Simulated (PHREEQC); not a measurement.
PHREEQC input (ion-association model, phreeqc.dat):

```
SOLUTION 1
  temp 20
  units mmol/kgw
  pH 7 charge
  P 50
  B 10
  Na 5
END
```

Output:

```
Initial solution 1.

-----------------------------Solution composition------------------------------

	Elements           Molality       Moles

	B                 1.000e-02   1.000e-02
	Na                5.000e-03   5.000e-03
	P                 5.000e-02   5.000e-02

----------------------------Description of solution----------------------------

                                       pH  =   1.889      Charge balance
                                       pe  =   4.000
    Specific Conductance (µS/cm,  20°C)  = 4805
                        Density (g/cm³)  =   1.00135
                               Volume (L)  =   1.00427
                        Activity of water  =   0.999
                 Ionic strength (mol/kgw)  =   1.950e-02
                       Mass of water (kg)  =   1.000e+00
                 Total alkalinity (eq/kg)  =  -4.500e-02
                       Temperature (°C)  =  20.00
                  Electrical balance (eq)  =  -2.171e-15
 Percent error, 100*(Cat-|An|)/(Cat+|An|)  =  -0.00
                               Iterations  =  12
                                  Total H  = 1.111874e+02
                                  Total O  = 5.573622e+01

----------------------------Distribution of species----------------------------

                                               Log       Log       Log    mole V
   Species          Molality    Activity  Molality  Activity     Gamma  cm³/mol

   H+              1.450e-02   1.292e-02    -1.839    -1.889    -0.050      0.00
   OH-             6.087e-13   5.291e-13   -12.216   -12.276    -0.061     -4.21
   H2O             5.551e+01   9.986e-01     1.744    -0.001     0.000     18.05
B             1.000e-02
   H3BO3           1.000e-02   1.004e-02    -2.000    -1.998     0.002     38.83
   H2BO3-          4.671e-10   4.077e-10    -9.331    -9.390    -0.059     (0)
H(0)          2.475e-15
   H2              1.238e-15   1.243e-15   -14.907   -14.905     0.002     28.61
Na            5.000e-03
   Na+             5.000e-03   4.376e-03    -2.301    -2.359    -0.058     -1.60
   NaHPO4-         7.769e-10   6.820e-10    -9.110    -9.166    -0.057     34.92
   NaOH            2.305e-25   2.315e-25   -24.637   -24.635     0.002     (0)
O(0)          0.000e+00
   O2              0.000e+00   0.000e+00   -64.213   -64.211     0.002     29.98
P             5.000e-02
   H3PO4           3.050e-02   3.064e-02    -1.516    -1.514     0.002     47.12
   H2PO4-          1.950e-02   1.711e-02    -1.710    -1.767    -0.057     33.44
   HPO4-2          1.357e-07   7.993e-08    -6.867    -7.097    -0.230      7.24
   NaHPO4-         7.769e-10   6.820e-10    -9.110    -9.166    -0.057     34.92
   PO4-3           8.680e-18   2.519e-18   -17.061   -17.599    -0.537    -21.95

------------------------------Saturation indices-------------------------------

  Phase               SI** log IAP   log K(293 K,   1 atm)

  H2(g)           -11.82    -14.91   -3.09  H2
  H2O(g)           -1.63     -0.00    1.63  H2O
  O2(g)           -61.36    -64.21   -2.85  O2

**For a gas, SI = log10(fugacity). Fugacity = pressure * phi / 1 atm.
  For ideal gases, phi = 1.
```

No solid was allowed to form. Species that the database lacks are ignored. Rows of some solids may be left out of the saturation table. The pe isn't typed and stays at its default of 4, so the indices of metals, sulfur and redox gases mean little.
